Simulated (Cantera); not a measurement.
Input (Python, Cantera) and output of one run.

```python
import numpy as np
import cantera as ct

gas_names = """

""".split()
cond_names = """
    V2O3(s) V2O3(L) VO(s) VO(L) V2O4(I) V2O4(II) V2O4(L)
""".split()


# ... load() reads the species with a 1 bar reference pressure and builds the phases ...
species = {s.name: s for s in load("nasa_gas.yaml", gas_names) + load("nasa_condensed.yaml", cond_names)}
# Each term lists the table entries of one substance; the one whose range holds T is used.
reactions = {
    '2 V2O3 = 2 VO + V2O4':
        [(-2, ['V2O3(s)', 'V2O3(L)']), (2, ['VO(s)', 'VO(L)']), (1, ['V2O4(I)', 'V2O4(II)', 'V2O4(L)'])],
}


def pick(names, T):
    return next(species[n] for n in names if species[n].thermo.min_temp <= T <= species[n].thermo.max_temp)


results = []
for label, terms in reactions.items():
    print(label)
    print("     T/K   dH/kJ  dS/(J/K)   dG/kJ   log10 K")
    for T in [1823, 1923, 2023, 2123, 2223, 2323, 2423, 2523, 2623, 2723]:
        used = [(nu, pick(names, T)) for nu, names in terms]
        dH = sum(nu * s.thermo.h(T) for nu, s in used) / 1e6
        dS = sum(nu * s.thermo.s(T) for nu, s in used) / 1e3
        dG = dH - T * dS / 1e3
        logK = -dG * 1e6 / (ct.gas_constant * T * np.log(10))
        results.append((label, T, dH, dS, dG, logK, [s.name for _, s in used]))
        print(f"{T:8g} {dH:8.1f} {dS:8.1f} {dG:8.1f} {logK:8.2f}")
```

Output:

```
2 V2O3 = 2 VO + V2O4
     T/K   dH/kJ  dS/(J/K)   dG/kJ   log10 K
    1823    271.5     76.5    132.0    -3.78
    1923    274.6     78.2    124.3    -3.38
    2023    277.3     79.5    116.4    -3.01
    2123    386.7    132.6    105.2    -2.59
    2223    385.5    132.0     92.0    -2.16
    2323    383.7    131.2     78.8    -1.77
    2423    151.0     31.8     74.0    -1.60
    2523    153.6     32.8     70.8    -1.47
    2623    156.1     33.8     67.5    -1.34
    2723    158.6     34.7     64.0    -1.23
```

Standard-state values (1 bar) from the NASA 1993 polynomials, evaluated with Cantera. VO: taken at fixed stoichiometry. Condensed species are held in their standard states even where they would react or evaporate.
